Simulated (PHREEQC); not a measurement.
Predominance of As at 25 °C: total As 0.0004 mol/kgw, Br 0.015, in an inert sodium salt; pH is set by adding NaOH or an inert acid, and the ionic strength runs from 0.15 to 0.29 mol/kgw over the map. No CO2 enters from the air. The second axis is pe, inside the stability field of water, with full redox equilibrium. Solids allowed: Arsenolite, As_native. Others were left out.  Each point names the form that holds most of the As.

All values are PHREEQC results (ion-association model, wateq4f.dat), not measurements.

### Question
At pe = 6.5, how does the predominant form change with pH (grid from 1 to 13, step 1)?

### Answer
H3AsO3 (aq) at pH 1 to 2; H2AsO4- at pH 3 to 6; HAsO4-2 at pH 7 to 11; AsO4-3 at pH 12 to 13.

### Question
At pe = -1, how does the predominant form change with pH (grid from 2 to 13, step 1)?

### Answer
As_native (solid) at pH 2 to 3; H3AsO3 (aq) at pH 4 to 7; HAsO4-2 at pH 8 to 11; AsO4-3 at pH 12 to 13.

Phases and species missing from the database can't appear, and slow reactions may keep a real system off this map.  Bromine and chlorine redox is not in the database.
